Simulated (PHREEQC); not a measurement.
Part of a PHREEQC output (ion-association model, phreeqc.dat) (species under 1e-09 mol/kgw left out):

```
Initial solution 1.

-----------------------------Solution composition------------------------------

	Elements           Molality       Moles

	B                 1.400e-03   1.400e-03
	F                 5.600e-03   5.600e-03
	N(-3)             1.400e-03   1.400e-03

----------------------------Description of solution----------------------------

                                       pH  =   3.098      Charge balance
                                       pe  =   4.000
    Specific Conductance (µS/cm,  22°C)  = 436
                        Density (g/cm³)  =   0.99789
                               Volume (L)  =   1.00231
                        Activity of water  =   1.000
                 Ionic strength (mol/kgw)  =   2.237e-03
                       Mass of water (kg)  =   1.000e+00
                 Total alkalinity (eq/kg)  =  -4.200e-03
                       Temperature (°C)  =  22.00
                  Electrical balance (eq)  =   2.069e-15
 Percent error, 100*(Cat-|An|)/(Cat+|An|)  =   0.00
                               Iterations  =  12
                                  Total H  = 1.110232e+02
                                  Total O  = 5.550880e+01

----------------------------Distribution of species----------------------------

                                               Log       Log       Log    mole V
   Species          Molality    Activity  Molality  Activity     Gamma  cm³/mol

   H+              8.374e-04   7.977e-04    -3.077    -3.098    -0.021      0.00
   H2O             5.551e+01   9.999e-01     1.744    -0.000     0.000     18.06
B             1.400e-03
   H3BO3           7.874e-04   7.878e-04    -3.104    -3.104     0.000     39.00
   BF4-            4.564e-04   4.332e-04    -3.341    -3.363    -0.023     (0)
   BF3OH-          9.130e-05   8.667e-05    -4.040    -4.062    -0.023     (0)
   BF2(OH)2-       6.446e-05   6.119e-05    -4.191    -4.213    -0.023     (0)
   BF(OH)3-        4.903e-07   4.654e-07    -6.310    -6.332    -0.023     (0)
F             5.600e-03
   HF              1.736e-03   1.737e-03    -2.760    -2.760     0.000     12.36
   F-              1.614e-03   1.532e-03    -2.792    -2.815    -0.023     -1.34
   BF4-            4.564e-04   4.332e-04    -3.341    -3.363    -0.023     (0)
   BF3OH-          9.130e-05   8.667e-05    -4.040    -4.062    -0.023     (0)
   BF2(OH)2-       6.446e-05   6.119e-05    -4.191    -4.213    -0.023     (0)
   HF2-            1.049e-05   9.963e-06    -4.979    -5.002    -0.023     21.93
   BF(OH)3-        4.903e-07   4.654e-07    -6.310    -6.332    -0.023     (0)
N(-3)         1.400e-03
   NH4+            1.400e-03   1.327e-03    -2.854    -2.877    -0.023     17.88

------------------------------Saturation indices-------------------------------

  Phase               SI** log IAP   log K(295 K,   1 atm)

  H2(g)           -14.24    -17.33   -3.09  H2
  H2O(g)           -1.58     -0.00    1.58  H2O
  NH3(g)          -10.98     -9.12    1.86  NH3
  O2(g)           -55.82    -58.69   -2.87  O2

**For a gas, SI = log10(fugacity). Fugacity = pressure * phi / 1 atm.
  For ideal gases, phi = 1.
```

Q: What share of the F does its main species hold, and what mean charge does dissolved F carry?

A: BF4- holds 33 % of the F; over all its species the charge per F is -0.40.

Precipitation was switched off in this run. Species that the database lacks are ignored. Real BF4- forms and hydrolyses slowly; the run takes it at equilibrium. Rows of some solids may be left out of the saturation table. The pe isn't typed and stays at its default of 4, so the indices of metals, sulfur and redox gases mean little. The printed conductance leaves out ions that have no diffusion coefficient in the database.
